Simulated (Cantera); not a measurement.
Cantera run:

```python
import numpy as np
import cantera as ct

gas_names = """
    N2 Ca NF3
""".split()
cond_names = """
    CaF2(a) CaF2(b) CaF2(L)
""".split()


# ... load() reads the species with a 1 bar reference pressure and builds the phases ...
species = {s.name: s for s in load("nasa_gas.yaml", gas_names) + load("nasa_condensed.yaml", cond_names)}
# Each term lists the table entries of one substance; the one whose range holds T is used.
reactions = {
    '3 CaF2 + N2(g) = 3 Ca(g) + 2 NF3(g)':
        [(-3, ['CaF2(a)', 'CaF2(b)', 'CaF2(L)']), (-1, ['N2']), (3, ['Ca']), (2, ['NF3'])],
}


def pick(names, T):
    return next(species[n] for n in names if species[n].thermo.min_temp <= T <= species[n].thermo.max_temp)


results = []
for label, terms in reactions.items():
    print(label)
    print("     T/K   dH/kJ  dS/(J/K)   dG/kJ   log10 K")
    for T in [300, 873, 973, 1073, 1173, 1273, 1373, 1473, 1573, 1673, 1773, 1873]:
        used = [(nu, pick(names, T)) for nu, names in terms]
        dH = sum(nu * s.thermo.h(T) for nu, s in used) / 1e6
        dS = sum(nu * s.thermo.s(T) for nu, s in used) / 1e3
        dG = dH - T * dS / 1e3
        logK = -dG * 1e6 / (ct.gas_constant * T * np.log(10))
        results.append((label, T, dH, dS, dG, logK, [s.name for _, s in used]))
        print(f"{T:8g} {dH:8.1f} {dS:8.1f} {dG:8.1f} {logK:8.2f}")
```

It prints:

```
3 CaF2 + N2(g) = 3 Ca(g) + 2 NF3(g)
     T/K   dH/kJ  dS/(J/K)   dG/kJ   log10 K
     300   3947.6    588.5   3771.0  -656.58
     873   3911.7    521.4   3456.5  -206.81
     973   3904.1    513.2   3404.8  -182.78
    1073   3895.9    505.2   3353.9  -163.27
    1173   3886.9    497.1   3303.7  -147.12
    1273   3876.9    489.0   3254.4  -133.54
    1373   3866.0    480.7   3206.0  -121.97
    1473   3837.2    460.5   3158.8  -112.01
    1573   3819.6    448.9   3113.4  -103.38
    1673   3801.7    437.9   3069.0   -95.82
    1773   3700.9    378.4   3029.9   -89.26
    1873   3690.7    372.8   2992.4   -83.45
```

Source: NASA polynomial tables (part measured, part estimated), evaluated in Cantera. Condensed species are held in their standard states even where they would react or evaporate.
